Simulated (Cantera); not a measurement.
Input: 1 mol CHF₃, 0.52 mol HCl, at 2525 K and 1.00 Torr.

Equilibrium computed with Cantera from the NASA thermochemical tables; the gas is ideal and each condensed phase is pure. Candidate condensed phases: C, C₆H₆, C₇H₈, C₈H₁₈; 118 gas species. The numbers say what is thermodynamically allowed, not how fast it happens.

Base state: HF 0.437, F 0.379, Cl 0.150, CF₂ 0.0183, CF 0.0134, H 0.00151, C₃ 0.000548, HCl 0.000544 (mole fractions); condensed: C(graphite).

Question: What changes in the equilibrium state with this change: pressure from 1.00 Torr to 0.00975 Torr?

Answer: 
| species | before | after |
|---|---|---|
| F | 0.379 | 0.423 |
| HF | 0.437 | 0.272 |
| Cl | 0.150 | 0.123 |
| H | 0.00151 | 0.0869 |
| C₃ | 0.000548 | 0.0562 |
| C | 0.000175 | 0.0180 |
| CF₂ | 0.0183 | 0.000222 |
| CF | 0.0134 | 0.0149 |
| CF₃ | 2.18e-5 | 2.86e-9 |
| C₂ | 5.07e-5 | 0.00520 |
| C₄ | 3.76e-7 | 3.85e-5 |
| C₅ | 1.82e-6 | 0.000186 |
| C(graphite), mol | 0.883 | 0.0991 |

Question: What changes in the equilibrium state with this change: temperature from 2525 K to 1575 K?

Answer: 
| species | before | after |
|---|---|---|
| HF | 0.437 | 0.628 |
| Cl | 0.150 | 0.195 |
| CF₄ | 3.87e-6 | 0.157 |
| F | 0.379 | 0.000596 |
| CF | 0.0134 | 1.87e-7 |
| HCl | 0.000544 | 0.0119 |
| CF₂ | 0.0183 | 0.00135 |
| C₃ | 0.000548 | <1e-9 |
| C | 0.000175 | <1e-9 |
| CClF₃ | 3.05e-9 | 0.000498 |
| C(graphite), mol | 0.883 | 0.621 |
Gases not in the tables: C₂F₆ and larger saturated fluorocarbons.

Question: What changes in the equilibrium state with this change: pressure from 1.00 Torr to 750 Torr?

Answer: 
| species | before | after |
|---|---|---|
| HF | 0.437 | 0.580 |
| Cl | 0.150 | 0.184 |
| CF₂ | 0.0183 | 0.0978 |
| F | 0.379 | 0.0320 |
| CF₄ | 3.87e-6 | 0.0827 |
| HCl | 0.000544 | 0.0106 |
| CF | 0.0134 | 0.00113 |
| CClF₃ | 3.05e-9 | 0.000952 |
| C₂F₄ | <1e-9 | 1.56e-5 |
| CHF₃ | 5.90e-9 | 3.13e-5 |
| C(graphite), mol | 0.883 | 0.511 |
The tables' values for C₂F₄ are old estimates; treat these amounts as uncertain. Gases not in the tables: C₂F₆ and larger saturated fluorocarbons.
